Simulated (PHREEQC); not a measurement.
PHREEQC input (ion-association model, wateq4f.dat):

```
SOLUTION_SPECIES
  PO4-3 + 3H+ = H3PO4  # constants of phreeqc.dat
    -log_k 21.721
    -delta_h -10.1 kJ
SOLUTION 1
  temp 25
  units mol/kgw
  pH 7 charge
  F 0.6
  Na 0.22
  P 0.013
END
```

Output:

```
Initial solution 1.

-----------------------------Solution composition------------------------------

	Elements           Molality       Moles

	F                 6.000e-01   6.000e-01
	Na                2.200e-01   2.200e-01
	P                 1.300e-02   1.300e-02

----------------------------Description of solution----------------------------

                                       pH  =   2.875      Charge balance
                                       pe  =   4.000
                        Activity of water  =   0.989
                 Ionic strength (mol/kgw)  =   2.143e-01
                       Mass of water (kg)  =   1.000e+00
                 Total alkalinity (eq/kg)  =  -3.930e-01
                       Temperature (°C)  =  25.00
                  Electrical balance (eq)  =   1.621e-10
 Percent error, 100*(Cat-|An|)/(Cat+|An|)  =   0.00
                               Iterations  =   9
                                  Total H  = 1.114314e+02
                                  Total O  = 5.555822e+01

----------------------------Distribution of species----------------------------

                                               Log       Log       Log    mole V
   Species          Molality    Activity  Molality  Activity     Gamma  cm³/mol

   H+              1.677e-03   1.333e-03    -2.776    -2.875    -0.100      0.00
   OH-             1.059e-11   7.424e-12   -10.975   -11.129    -0.154     (0)
   H2O             5.551e+01   9.885e-01     1.744    -0.005     0.000     18.07
F             6.000e-01
   HF              1.633e-01   1.715e-01    -0.787    -0.766     0.021     (0)
   F-              1.223e-01   8.580e-02    -0.912    -1.067    -0.154     (0)
   HF2-            8.052e-02   5.647e-02    -1.094    -1.248    -0.154     (0)
   H2F2            7.298e-02   7.667e-02    -1.137    -1.115     0.021     (0)
   NaF             7.395e-03   7.769e-03    -2.131    -2.110     0.021     (0)
H(0)          2.395e-17
   H2              1.197e-17   1.258e-17   -16.922   -16.900     0.021     (0)
Na            2.200e-01
   Na+             2.126e-01   1.573e-01    -0.672    -0.803    -0.131     (0)
   NaF             7.395e-03   7.769e-03    -2.131    -2.110     0.021     (0)
   NaHPO4-         1.631e-07   1.210e-07    -6.787    -6.917    -0.130     (0)
O(0)          0.000e+00
   O2              0.000e+00   0.000e+00   -58.611   -58.589     0.021     (0)
P             1.300e-02
   H2PO4-          1.142e-02   8.470e-03    -1.942    -2.072    -0.130     (0)
   H3PO4           1.582e-03   1.662e-03    -2.801    -2.779     0.021     (0)
   HPO4-2          1.357e-06   3.945e-07    -5.867    -6.404    -0.536     (0)
   NaHPO4-         1.631e-07   1.210e-07    -6.787    -6.917    -0.130     (0)
   PO4-3           2.150e-15   1.334e-16   -14.668   -15.875    -1.207     (0)

------------------------------Saturation indices-------------------------------

  Phase               SI** log IAP   log K(298 K,   1 atm)

  H2(g)           -13.75    -16.90   -3.15  H2
  H2O(g)           -1.52     -0.01    1.51  H2O
  O2(g)           -55.70    -58.59   -2.89  O2

**For a gas, SI = log10(fugacity). Fugacity = pressure * phi / 1 atm.
  For ideal gases, phi = 1.
```

No solid was allowed to form. wateq4f.dat counts part of the HF as a dimer, H2F2, which phreeqc.dat doesn't know; its constant is uncertain. H3PO4, which wateq4f.dat lacks, is added to it with the constant of phreeqc.dat. Rows of some solids may be left out of the saturation table. The pe isn't typed and stays at its default of 4, so the indices of metals, sulfur and redox gases mean little.
